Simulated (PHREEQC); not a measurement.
PHREEQC input (ion-association model with the Davies equation for every ion, phreeqc.dat):

```
SOLUTION 1
  temp 94
  units mol/kgw
  pH 7 charge
  S(6) 0.714
  Mg 0.66
  K 0.108
  Cl 0.36
  Li 0.36
END
```

Output (species under 1e-08 mol/kgw left out):

```
Initial solution 1.

-----------------------------Solution composition------------------------------

	Elements           Molality       Moles

	Cl                3.600e-01   3.600e-01
	K                 1.080e-01   1.080e-01
	Li                3.600e-01   3.600e-01
	Mg                6.600e-01   6.600e-01
	S(6)              7.140e-01   7.140e-01

----------------------------Description of solution----------------------------

                                       pH  =   5.992      Charge balance
                                       pe  =   4.000
    Specific Conductance (µS/cm,  94°C)  = 114193
                        Density (g/cm³)  =   1.05118
                               Volume (L)  =   1.05036
                        Activity of water  =   0.973
                 Ionic strength (mol/kgw)  =   7.868e-01
                       Mass of water (kg)  =   1.000e+00
                 Total alkalinity (eq/kg)  =  -1.226e-15
                       Temperature (°C)  =  94.00
                  Electrical balance (eq)  =   7.468e-13
 Percent error, 100*(Cat-|An|)/(Cat+|An|)  =   0.00
                               Iterations  =   8
                                  Total H  = 1.110125e+02
                                  Total O  = 5.836224e+01

----------------------------Distribution of species----------------------------

                                               Log       Log       Log    mole V
   Species          Molality    Activity  Molality  Activity     Gamma  cm³/mol

   H+              1.401e-06   1.019e-06    -5.854    -5.992    -0.138      0.00
   OH-             6.057e-07   4.405e-07    -6.218    -6.356    -0.138     -3.00
   H2O             5.551e+01   9.732e-01     1.744    -0.012     0.000     18.72
Cl            3.600e-01
   Cl-             3.600e-01   2.618e-01    -0.444    -0.582    -0.138     18.04
K             1.080e-01
   K+              7.444e-02   5.414e-02    -1.128    -1.266    -0.138     10.93
   KSO4-           3.356e-02   2.440e-02    -1.474    -1.613    -0.138     35.02
Li            3.600e-01
   Li+             3.257e-01   2.369e-01    -0.487    -0.626    -0.138     -1.46
   LiSO4-          3.431e-02   2.495e-02    -1.465    -1.603    -0.138     (0)
Mg            6.600e-01
   MgSO4           5.598e-01   6.710e-01    -0.252    -0.173     0.079      7.15
   Mg+2            1.001e-01   2.801e-02    -0.999    -1.553    -0.553    -22.47
   MgOH+           2.105e-05   1.531e-05    -4.677    -4.815    -0.138     (0)
S(6)          7.140e-01
   MgSO4           5.598e-01   6.710e-01    -0.252    -0.173     0.079      7.15
   SO4-2           8.627e-02   2.413e-02    -1.064    -1.617    -0.553     19.97
   LiSO4-          3.431e-02   2.495e-02    -1.465    -1.603    -0.138     (0)
   KSO4-           3.356e-02   2.440e-02    -1.474    -1.613    -0.138     35.02
   HSO4-           2.025e-05   1.473e-05    -4.693    -4.832    -0.138     42.39

------------------------------Saturation indices-------------------------------

  Phase               SI** log IAP   log K(367 K,   1 atm)

  H2(g)           -20.27    -23.38   -3.11  H2
  H2O(g)           -0.11     -0.01    0.10  H2O
  O2(g)           -24.45    -27.57   -3.11  O2
  Sylvite          -3.03     -1.85    1.18  KCl

**For a gas, SI = log10(fugacity). Fugacity = pressure * phi / 1 atm.
  For ideal gases, phi = 1.
```

No solid was allowed to form. The ionic strength is past about 0.7 mol/kgw, beyond the range of this activity model, so the values are rough. Constants without temperature data keep their 25 °C values here. Rows of some solids may be left out of the saturation table. The pe isn't typed and stays at its default of 4, so the indices of metals, sulfur and redox gases mean little. The printed conductance leaves out ions that have no diffusion coefficient in the database. Solids whose constants lack an enthalpy keep their 25 °C log K in the table.
